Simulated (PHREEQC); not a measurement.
PHREEQC input (ion-association model, wateq4f.dat):

```
SOLUTION 1
  temp 42
  units mol/kgw
  pH 7 charge
  F 0.0039
  Cs 0.0039
  Cl 0.084
  Cd 0.042
  Al 0.0023
  Na 0.0023
END
```

Output:

```
Initial solution 1.

-----------------------------Solution composition------------------------------

	Elements           Molality       Moles

	Al                2.300e-03   2.300e-03
	Cd                4.200e-02   4.200e-02
	Cl                8.400e-02   8.400e-02
	Cs                3.900e-03   3.900e-03
	F                 3.900e-03   3.900e-03
	Na                2.300e-03   2.300e-03

----------------------------Description of solution----------------------------

                                       pH  =   7.807      Charge balance
                                       pe  =   4.000
                        Activity of water  =   0.998
                 Ionic strength (mol/kgw)  =   6.845e-02
                       Mass of water (kg)  =   1.000e+00
                 Total alkalinity (eq/kg)  =   9.200e-03
                       Temperature (°C)  =  42.00
                  Electrical balance (eq)  =  -1.299e-11
 Percent error, 100*(Cat-|An|)/(Cat+|An|)  =  -0.00
                               Iterations  =  14
                                  Total H  = 1.110216e+02
                                  Total O  = 5.551542e+01

----------------------------Distribution of species----------------------------

                                               Log       Log       Log    mole V
   Species          Molality    Activity  Molality  Activity     Gamma  cm³/mol

   OH-             2.656e-06   2.083e-06    -5.576    -5.681    -0.106     (0)
   H+              1.865e-08   1.561e-08    -7.729    -7.807    -0.077      0.00
   H2O             5.551e+01   9.982e-01     1.744    -0.001     0.000     18.17
Al            2.300e-03
   Al(OH)4-        2.078e-03   1.654e-03    -2.682    -2.781    -0.099     (0)
   AlF4-           1.127e-04   8.971e-05    -3.948    -4.047    -0.099     (0)
   AlF3            9.490e-05   9.641e-05    -4.023    -4.016     0.007     (0)
   Al(OH)3         9.930e-06   1.009e-05    -5.003    -4.996     0.007     (0)
   AlF2+           4.015e-06   3.235e-06    -5.396    -5.490    -0.094     (0)
   Al(OH)2+        4.368e-07   3.520e-07    -6.360    -6.454    -0.094     (0)
   AlF+2           6.046e-09   2.549e-09    -8.219    -8.594    -0.375     (0)
   AlOH+2          4.357e-10   1.837e-10    -9.361    -9.736    -0.375     (0)
   Al+3            4.936e-13   9.939e-14   -12.307   -13.003    -0.696     (0)
Cd            4.200e-02
   CdCl+           2.506e-02   1.998e-02    -1.601    -1.699    -0.098     (0)
   Cd+2            1.227e-02   4.963e-03    -1.911    -2.304    -0.393     (0)
   CdCl2           3.476e-03   3.531e-03    -2.459    -2.452     0.007     (0)
   CdOHCl          7.321e-04   7.437e-04    -3.135    -3.129     0.007     (0)
   CdF+            1.825e-04   1.455e-04    -3.739    -3.837    -0.098     (0)
   CdCl3-          1.422e-04   1.134e-04    -3.847    -3.945    -0.098     (0)
   CdOH+           1.091e-04   8.702e-05    -3.962    -4.060    -0.098     (0)
   Cd2OH+3         1.328e-05   1.731e-06    -4.877    -5.762    -0.885     (0)
   CdF2            8.378e-07   8.511e-07    -6.077    -6.070     0.007     (0)
   Cd(OH)2         8.928e-08   9.070e-08    -7.049    -7.042     0.007     (0)
   Cd(OH)3-        8.162e-13   6.509e-13   -12.088   -12.186    -0.098     (0)
   Cd(OH)4-2       9.176e-19   3.710e-19   -18.037   -18.431    -0.393     (0)
Cl            8.400e-02
   Cl-             5.083e-02   3.995e-02    -1.294    -1.398    -0.105     (0)
   CdCl+           2.506e-02   1.998e-02    -1.601    -1.699    -0.098     (0)
   CdCl2           3.476e-03   3.531e-03    -2.459    -2.452     0.007     (0)
   CdOHCl          7.321e-04   7.437e-04    -3.135    -3.129     0.007     (0)
   CdCl3-          1.422e-04   1.134e-04    -3.847    -3.945    -0.098     (0)
Cs            3.900e-03
   Cs+             3.900e-03   3.110e-03    -2.409    -2.507    -0.098     (0)
F             3.900e-03
   F-              2.970e-03   2.329e-03    -2.527    -2.633    -0.106     (0)
   CdF+            1.825e-04   1.455e-04    -3.739    -3.837    -0.098     (0)
   AlF4-           1.127e-04   8.971e-05    -3.948    -4.047    -0.099     (0)
   AlF3            9.490e-05   9.641e-05    -4.023    -4.016     0.007     (0)
   AlF2+           4.015e-06   3.235e-06    -5.396    -5.490    -0.094     (0)
   NaF             2.424e-06   2.462e-06    -5.616    -5.609     0.007     (0)
   CdF2            8.378e-07   8.511e-07    -6.077    -6.070     0.007     (0)
   HF              7.361e-08   7.478e-08    -7.133    -7.126     0.007     (0)
   AlF+2           6.046e-09   2.549e-09    -8.219    -8.594    -0.375     (0)
   HF2-            9.399e-10   7.370e-10    -9.027    -9.133    -0.106     (0)
   H2F2            7.621e-15   7.742e-15   -14.118   -14.111     0.007     (0)
H(0)          2.892e-27
   H2              1.446e-27   1.469e-27   -26.840   -26.833     0.007     (0)
Na            2.300e-03
   Na+             2.298e-03   1.837e-03    -2.639    -2.736    -0.097     (0)
   NaF             2.424e-06   2.462e-06    -5.616    -5.609     0.007     (0)
O(0)          5.873e-34
   O2              2.937e-34   2.983e-34   -33.532   -33.525     0.007     (0)

------------------------------Saturation indices-------------------------------

  Phase               SI** log IAP   log K(315 K,   1 atm)

  Al(OH)3(a)        0.66     10.42    9.75  Al(OH)3
  Boehmite          2.95     10.42    7.47  AlOOH
  Cd(gamma)       -23.18    -10.30   12.87  Cd
  Cd(OH)2          -0.34     13.31   13.65  Cd(OH)2
  Cd(OH)2(a)        0.40     13.31   12.91  Cd(OH)2
  CdCl2            -4.24     -5.10   -0.86  CdCl2
  CdCl2:2.5H2O     -3.23     -5.10   -1.87  CdCl2:2.5H2O
  CdCl2:H2O        -3.32     -5.10   -1.78  CdCl2:H2O
  CdF2             -4.21     -7.57   -3.36  CdF2
  CdMetal         -23.08    -10.30   12.78  Cd
  CdOHCl            0.88      4.10    3.23  CdOHCl
  Diaspore          4.51     10.42    5.90  AlOOH
  Gibbsite          3.21     10.42    7.21  Al(OH)3
  H2(g)           -23.61    -26.83   -3.22  H2
  H2O(g)           -1.09     -0.00    1.09  H2O
  Halite           -5.75     -4.13    1.62  NaCl
  Monteponite       0.52     13.31   12.79  CdO
  O2(g)           -30.53    -33.53   -2.99  O2

**For a gas, SI = log10(fugacity). Fugacity = pressure * phi / 1 atm.
  For ideal gases, phi = 1.
```

No solid was allowed to form. The solution is supersaturated, for example in CdOHCl, Al(OH)3(a), so a real one may precipitate; this is no full list. Constants without temperature data keep their 25 °C values here. Fluoro complexes past AlF4- and FeF3 are missing from the database. Rows of some solids may be left out of the saturation table. The pe isn't typed and stays at its default of 4, so the indices of metals, sulfur and redox gases mean little. Solids whose constants lack an enthalpy keep their 25 °C log K in the table.
